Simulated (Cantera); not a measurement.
What does this Cantera script print?

```python
import numpy as np
import cantera as ct

gas = ct.Solution("gri30.yaml")
gas.TPX = 400, 13332, {'C2H4': 1, 'O2': 3.49, 'N2': 13.1}
flame = ct.FreeFlame(gas, width=0.16)
flame.set_refine_criteria(ratio=3, slope=0.08, curve=0.16)
flame.transport_model = "mixture-averaged"
flame.solve(loglevel=0, auto=True)
z, T = flame.grid, flame.T
thick = (T[-1] - T[0]) / np.gradient(T, z).max()
show = ['C2H4', 'O2', 'HCO', 'O', 'NO2', 'NO']
print(f"laminar burning velocity  {flame.velocity[0] * 100:.3f} cm/s")
print(f"burnt temperature         {T[-1]:.1f} K")
print(f"thermal thickness         {thick * 1e3:.4f} mm")
print(f"grid points               {len(z)}")
z0 = z[flame.heat_release_rate.argmax()]
print(f"{'z/mm':>9s}{'T/K':>9s}{'u/(m/s)':>9s}" + "".join(f"{s:>11s}" for s in show))
rows = []
for k in (-3, -2, -1.5, -1, -0.5, -0.25, 0, 0.25, 0.5, 1, 2, 4, 8):
    zz = z0 + k * thick
    rows.append([k * thick, np.interp(zz, z, T), np.interp(zz, z, flame.velocity),
                 *(np.interp(zz, z, flame.X[gas.species_index(s)]) for s in show)])
    print(f"{rows[-1][0] * 1e3:9.3f}{rows[-1][1]:9.1f}{rows[-1][2]:9.3f}" + "".join(f"{x:11.3e}" for x in rows[-1][3:]))
```

Result:

```
laminar burning velocity  144.102 cm/s
burnt temperature         2251.9 K
thermal thickness         1.7854 mm
grid points               174
     z/mm      T/K  u/(m/s)       C2H4         O2        HCO          O        NO2         NO
   -5.356    400.0    1.441  5.684e-02  1.984e-01  7.058e-14  5.997e-13  1.506e-13  6.654e-13
   -3.571    400.1    1.442  5.682e-02  1.983e-01  4.391e-12  3.741e-11  3.991e-12  1.273e-11
   -2.678    400.6    1.445  5.678e-02  1.981e-01  6.734e-11  5.729e-10  3.888e-11  1.049e-10
   -1.785    409.5    1.481  5.653e-02  1.972e-01  2.741e-09  2.130e-08  8.747e-10  2.034e-09
   -0.893    651.9    2.389  4.909e-02  1.796e-01  2.508e-06  8.216e-06  7.518e-09  1.102e-07
   -0.446   1074.4    4.006  3.086e-02  1.436e-01  4.984e-05  1.680e-04  4.172e-09  4.919e-07
    0.000   1481.9    5.614  9.408e-03  1.014e-01  1.255e-04  1.361e-03  2.044e-09  1.463e-06
    0.446   1684.4    6.425  9.915e-04  7.364e-02  5.698e-05  4.810e-03  4.810e-10  3.022e-06
    0.893   1734.4    6.615  4.216e-05  6.085e-02  6.437e-06  8.487e-03  1.647e-10  4.307e-06
    1.785   1761.6    6.691  3.675e-08  5.177e-02  4.379e-08  1.117e-02  1.667e-10  5.647e-06
    3.571   1792.4    6.772  1.371e-12  4.666e-02  1.798e-08  1.198e-02  1.961e-10  7.341e-06
    7.142   1829.1    6.885  2.733e-17  4.445e-02  1.450e-08  1.160e-02  2.801e-10  1.058e-05
   14.283   1881.0    7.053  3.456e-24  4.322e-02  1.138e-08  1.035e-02  4.766e-10  1.675e-05
```

Cantera simulation using GRI-Mech 3.0 (53 species, 325 reactions); the numbers are that mechanism's predictions, not measurements. GRI-Mech 3.0 was tuned for natural gas; its chemistry of ethylene as a main component is partial and can be far from experiment. Burning velocities carry a grid error of a few per cent, more on coarse grids.
